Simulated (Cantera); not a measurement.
Cantera with NASA thermochemical tables; ideal gases at 1 bar, condensed phases pure. Values are per mole of reaction as written; species without (g) are pure solids or liquids, kept so even where they would boil at 1 bar.

Q: Between 300 and 1650 K, where is each reaction favourable under standard conditions?
- Zr + H2O2(g) → 2 H(g) + ZrO2(g)

A: 
- Zr + H2O2(g) → 2 H(g) + ZrO2(g): ΔG° is 217 kJ at 300 K and -112 kJ at 1650 K; it changes sign between 300 and 1275 K. ΔH° is 292 kJ and ΔS° 245 J/K at 1650 K.
